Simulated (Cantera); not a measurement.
Ignition delay

Mixture: 5.13 % C₂H₄, 20.0 % O₂, 74.9 % N₂, at 3750 Torr, adiabatic and at constant volume. Ignition delay is the time to a rise of 400 K.

Computed with Cantera and GRI-Mech 3.0 (53 species, 325 reactions). GRI-Mech 3.0 was tuned for natural gas; its chemistry of ethylene as a main component is partial and can be far from experiment.

| T0 (K) | delay (ms) |
|---|---|
| 1200 | 0.710 |
| 1275 | 0.121 |
| 1350 | 0.0310 |
| 1425 | 0.0143 |
| 1500 | 0.00867 |
| 1575 | 0.00593 |
| 1650 | 0.00436 |
| 1725 | 0.00336 |

| Item | Value |
|---|---|
| apparent activation energy between 1575 and 1725 K | 86 kJ/mol |
